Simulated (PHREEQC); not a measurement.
Part of a PHREEQC output (ion-association model, wateq4f.dat) (species under 1e-09 mol/kgw left out):

```
Initial solution 1.

-----------------------------Solution composition------------------------------

	Elements           Molality       Moles

	Cl                7.200e-01   7.200e-01
	F                 1.278e-01   1.278e-01
	N(-3)             3.900e-03   3.900e-03
	Si                9.700e-07   9.700e-07

----------------------------Description of solution----------------------------

                                       pH  =   0.271      Charge balance
                                       pe  =   4.000
                        Activity of water  =   0.974
                 Ionic strength (mol/kgw)  =   7.203e-01
                       Mass of water (kg)  =   1.000e+00
                 Total alkalinity (eq/kg)  =  -8.439e-01
                       Temperature (°C)  =  40.00
                  Electrical balance (eq)  =  -2.792e-15
 Percent error, 100*(Cat-|An|)/(Cat+|An|)  =  -0.00
                               Iterations  =  17
                                  Total H  = 1.118719e+02
                                  Total O  = 5.550622e+01

----------------------------Distribution of species----------------------------

                                               Log       Log       Log    mole V
   Species          Molality    Activity  Molality  Activity     Gamma  cm³/mol

   H+              7.164e-01   5.359e-01    -0.145    -0.271    -0.126      0.00
   H2O             5.551e+01   9.736e-01     1.744    -0.012     0.000     18.16
Cl            7.200e-01
   Cl-             7.200e-01   4.404e-01    -0.143    -0.356    -0.214     (0)
F             1.278e-01
   HF              9.536e-02   1.126e-01    -1.021    -0.949     0.072     (0)
   H2F2            1.604e-02   1.894e-02    -1.795    -1.723     0.072     (0)
   F-              1.778e-04   1.061e-04    -3.750    -3.974    -0.224     (0)
   HF2-            8.400e-05   5.012e-05    -4.076    -4.300    -0.224     (0)
   SiF6-2          9.700e-07   1.765e-07    -6.013    -6.753    -0.740     (0)
N(-3)         3.900e-03
   NH4+            3.900e-03   2.909e-03    -2.409    -2.536    -0.127     (0)
Si            9.700e-07
   SiF6-2          9.700e-07   1.765e-07    -6.013    -6.753    -0.740     (0)

------------------------------Saturation indices-------------------------------

  Phase               SI** log IAP   log K(313 K,   1 atm)

  Chalcedony       -8.07    -11.46   -3.39  SiO2
  Cristobalite     -8.06    -11.46   -3.39  SiO2
  H2(g)            -8.54    -11.75   -3.21  H2
  H2O(g)           -1.15     -0.01    1.14  H2O
  NH3(g)          -12.56    -11.07    1.48  NH3
  O2(g)           -61.30    -64.29   -2.98  O2
  Quartz           -7.69    -11.46   -3.77  SiO2
  Silicagel        -8.59    -11.46   -2.86  SiO2
  SiO2(a)          -8.86    -11.46   -2.59  SiO2

**For a gas, SI = log10(fugacity). Fugacity = pressure * phi / 1 atm.
  For ideal gases, phi = 1.
```

What share of the F does its main species hold, and what mean charge does dissolved F carry?

HF holds 75 % of the F; over all its species the charge per F is 0.00.

This is a speciation only: nothing precipitates in the calculation. The ionic strength is past about 0.7 mol/kgw, beyond the range of this activity model, so the values are rough. wateq4f.dat counts part of the HF as a dimer, H2F2, which phreeqc.dat doesn't know; its constant is uncertain. Away from 25 °C the constants follow the database's enthalpies or fits; those with neither stay at their 25 °C values. SiF6-2 is the database's only silicon fluoride. Rows of some solids may be left out of the saturation table. The pe isn't typed and stays at its default of 4, so the indices of metals, sulfur and redox gases mean little. Solids whose constants lack an enthalpy keep their 25 °C log K in the table.
